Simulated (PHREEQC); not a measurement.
Part of a PHREEQC output (ion-association model, phreeqc.dat) (species under 1e-09 mol/kgw left out):

```
Initial solution 1.

-----------------------------Solution composition------------------------------

	Elements           Molality       Moles

	Cl                8.900e-03   8.900e-03
	K                 5.100e-03   5.100e-03
	Na                1.350e-02   1.350e-02
	P                 4.600e-03   4.600e-03

----------------------------Description of solution----------------------------

                                       pH  =  10.495      Charge balance
                                       pe  =   4.000
    Specific Conductance (µS/cm,  25°C)  = 2012
                        Density (g/cm³)  =   0.99809
                               Volume (L)  =   1.00319
                        Activity of water  =   0.999
                 Ionic strength (mol/kgw)  =   2.329e-02
                       Mass of water (kg)  =   1.000e+00
                 Total alkalinity (eq/kg)  =   5.100e-03
                       Temperature (°C)  =  25.00
                  Electrical balance (eq)  =  -4.340e-13
 Percent error, 100*(Cat-|An|)/(Cat+|An|)  =  -0.00
                               Iterations  =  10
                                  Total H  = 1.110173e+02
                                  Total O  = 5.552498e+01

----------------------------Distribution of species----------------------------

                                               Log       Log       Log    mole V
   Species          Molality    Activity  Molality  Activity     Gamma  cm³/mol

   OH-             3.682e-04   3.162e-04    -3.434    -3.500    -0.066     -3.97
   H2O             5.551e+01   9.994e-01     1.744    -0.000     0.000     18.07
Cl            8.900e-03
   Cl-             8.900e-03   7.655e-03    -2.051    -2.116    -0.065     18.19
K             5.100e-03
   K+              5.076e-03   4.362e-03    -2.294    -2.360    -0.066      9.11
   KHPO4-          2.416e-05   2.098e-05    -4.617    -4.678    -0.061     38.25
Na            1.350e-02
   Na+             1.344e-02   1.163e-02    -1.872    -1.934    -0.063     -1.31
   NaHPO4-         6.442e-05   5.595e-05    -4.191    -4.252    -0.061     35.17
P             4.600e-03
   HPO4-2          4.377e-03   2.467e-03    -2.359    -2.608    -0.249      7.17
   PO4-3           1.332e-04   3.476e-05    -3.875    -4.459    -0.583    -22.24
   NaHPO4-         6.442e-05   5.595e-05    -4.191    -4.252    -0.061     35.17
   KHPO4-          2.416e-05   2.098e-05    -4.617    -4.678    -0.061     38.25
   H2PO4-          1.464e-06   1.272e-06    -5.834    -5.896    -0.061     33.35

------------------------------Saturation indices-------------------------------

  Phase               SI** log IAP   log K(298 K,   1 atm)

  H2(g)           -29.04    -32.14   -3.10  H2
  H2O(g)           -1.50     -0.00    1.50  H2O
  Halite           -5.62     -4.05    1.57  NaCl
  O2(g)           -25.21    -28.10   -2.89  O2
  Sylvite          -5.38     -4.48    0.90  KCl

**For a gas, SI = log10(fugacity). Fugacity = pressure * phi / 1 atm.
  For ideal gases, phi = 1.
```

**Question.** What share of the P does its main species hold, and what mean charge does dissolved P carry?

**Answer.** HPO4-2 holds 95 % of the P; over all its species the charge per P is -2.01.

This is a speciation only: nothing precipitates in the calculation. Species that the database lacks are ignored. Rows of some solids may be left out of the saturation table. The pe isn't typed and stays at its default of 4, so the indices of metals, sulfur and redox gases mean little.
